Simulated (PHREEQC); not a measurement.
Part of a PHREEQC output (ion-association model, wateq4f.dat) (species under 1e-09 mol/kgw left out):

```
Initial solution 1.

-----------------------------Solution composition------------------------------

	Elements           Molality       Moles

	Cl                2.800e-01   2.800e-01
	Na                2.800e-01   2.800e-01
	S(6)              1.930e-03   1.930e-03
	Zn                1.700e-03   1.700e-03

----------------------------Description of solution----------------------------

                                       pH  =   3.459      Charge balance
                                       pe  =   4.000
                        Activity of water  =   0.990
                 Ionic strength (mol/kgw)  =   2.856e-01
                       Mass of water (kg)  =   1.000e+00
                 Total alkalinity (eq/kg)  =  -4.600e-04
                       Temperature (°C)  =  25.00
                  Electrical balance (eq)  =   1.776e-15
 Percent error, 100*(Cat-|An|)/(Cat+|An|)  =   0.00
                               Iterations  =   7
                                  Total H  = 1.110129e+02
                                  Total O  = 5.551394e+01

----------------------------Distribution of species----------------------------

                                               Log       Log       Log    mole V
   Species          Molality    Activity  Molality  Activity     Gamma  cm³/mol

   H+              4.430e-04   3.474e-04    -3.354    -3.459    -0.106      0.00
   H2O             5.551e+01   9.904e-01     1.744    -0.004     0.000     18.07
Cl            2.800e-01
   Cl-             2.796e-01   1.914e-01    -0.553    -0.718    -0.165     (0)
   ZnCl+           2.907e-04   2.010e-04    -3.537    -3.697    -0.160     (0)
   ZnCl2           3.773e-05   4.029e-05    -4.423    -4.395     0.029     (0)
   ZnCl3-          1.251e-05   8.654e-06    -4.903    -5.063    -0.160     (0)
   ZnCl4-2         3.161e-06   8.302e-07    -5.500    -6.081    -0.581     (0)
   ZnOHCl          6.603e-09   7.052e-09    -8.180    -8.152     0.029     (0)
Na            2.800e-01
   Na+             2.795e-01   2.031e-01    -0.554    -0.692    -0.139     (0)
   NaSO4-          4.976e-04   3.605e-04    -3.303    -3.443    -0.140     (0)
S(6)          1.930e-03
   SO4-2           1.384e-03   3.542e-04    -2.859    -3.451    -0.592     (0)
   NaSO4-          4.976e-04   3.605e-04    -3.303    -3.443    -0.140     (0)
   ZnSO4           3.034e-05   3.240e-05    -4.518    -4.489     0.029     (0)
   HSO4-           1.699e-05   1.196e-05    -4.770    -4.922    -0.152     (0)
   Zn(SO4)2-2      3.203e-07   9.328e-08    -6.494    -7.030    -0.536     (0)
Zn            1.700e-03
   Zn+2            1.325e-03   3.902e-04    -2.878    -3.409    -0.531     (0)
   ZnCl+           2.907e-04   2.010e-04    -3.537    -3.697    -0.160     (0)
   ZnCl2           3.773e-05   4.029e-05    -4.423    -4.395     0.029     (0)
   ZnSO4           3.034e-05   3.240e-05    -4.518    -4.489     0.029     (0)
   ZnCl3-          1.251e-05   8.654e-06    -4.903    -5.063    -0.160     (0)
   ZnCl4-2         3.161e-06   8.302e-07    -5.500    -6.081    -0.581     (0)
   Zn(SO4)2-2      3.203e-07   9.328e-08    -6.494    -7.030    -0.536     (0)
   ZnOHCl          6.603e-09   7.052e-09    -8.180    -8.152     0.029     (0)
   ZnOH+           1.661e-09   1.220e-09    -8.780    -8.914    -0.134     (0)

------------------------------Saturation indices-------------------------------

  Phase               SI** log IAP   log K(298 K,   1 atm)

  Bianchite        -5.12     -6.88   -1.76  ZnSO4:6H2O
  Goslarite        -4.93     -6.89   -1.96  ZnSO4:7H2O
  H2(g)           -14.92    -18.07   -3.15  H2
  H2O(g)           -1.51     -0.00    1.51  H2O
  Halite           -2.99     -1.41    1.58  NaCl
  Mirabilite       -3.76     -4.88   -1.11  Na2SO4:10H2O
  O2(g)           -53.36    -56.25   -2.89  O2
  Thenardite       -4.66     -4.84   -0.18  Na2SO4
  Zincite(c)       -7.63      3.51   11.14  ZnO
  Zincosite        -9.87     -6.86    3.01  ZnSO4
  Zn(OH)2-a        -8.95      3.50   12.45  Zn(OH)2
  Zn(OH)2-b        -8.25      3.50   11.75  Zn(OH)2
  Zn(OH)2-c        -8.70      3.50   12.20  Zn(OH)2
  Zn(OH)2-e        -8.00      3.50   11.50  Zn(OH)2
  Zn(OH)2-g        -8.21      3.50   11.71  Zn(OH)2
  Zn2(OH)2SO4     -10.86     -3.36    7.50  Zn2(OH)2SO4
  Zn2(OH)3Cl      -12.37      2.83   15.20  Zn2(OH)3Cl
  Zn3O(SO4)2      -29.23    -10.21   19.02  ZnO:2ZnSO4
  Zn4(OH)6SO4     -24.76      3.64   28.40  Zn4(OH)6SO4
  Zn5(OH)8Cl2     -29.34      9.16   38.50  Zn5(OH)8Cl2
  ZnCl2           -11.87     -4.84    7.03  ZnCl2
  ZnMetal         -37.17    -11.41   25.76  Zn
  ZnO(a)           -7.80      3.51   11.31  ZnO
  ZnSO4:H2O        -6.29     -6.86   -0.57  ZnSO4:H2O

**For a gas, SI = log10(fugacity). Fugacity = pressure * phi / 1 atm.
  For ideal gases, phi = 1.
```

Q: What share of the Zn does its main species hold, and what mean charge does dissolved Zn carry?

A: Zn+2 holds 78 % of the Zn; over all its species the charge per Zn is 1.72.

Precipitation was switched off in this run. Species that the database lacks are ignored. Rows of some solids may be left out of the saturation table. The pe isn't typed and stays at its default of 4, so the indices of metals, sulfur and redox gases mean little.
